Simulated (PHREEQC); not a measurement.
Model water analysis in mmol/kgw, 25 °C, pH 6.25, pe 2.3:

```csv
constituent,mmol/kgw
Na,0.323
K,0.0868
Ca,3.97
Mg,1.1
Cl,5.6
S(6),0.688
Alkalinity (meq/kgw),3.93
F,0.0031
Si,0.12
N(-3),0.00556
Ba,0.0021
```

Na is adjusted to close the charge balance.
Valence states are taken as typed.

The numbers come from PHREEQC with the ion-association model, wateq4f.dat.

Precipitation was switched off in this run.

Task: Estimate the ionic strength.

Result: ionic strength 0.0156 mol/kgw.

Task: In which forms is F present?

Result: F- 94 %, MgF+ 4.0 %, CaF+ 1.9 % of the F.

The solution is supersaturated, for example in Barite, Quartz (slow to form), so a real one may precipitate; this is no full list. Species that the database lacks are ignored. SiF6-2 is the database's only silicon fluoride.
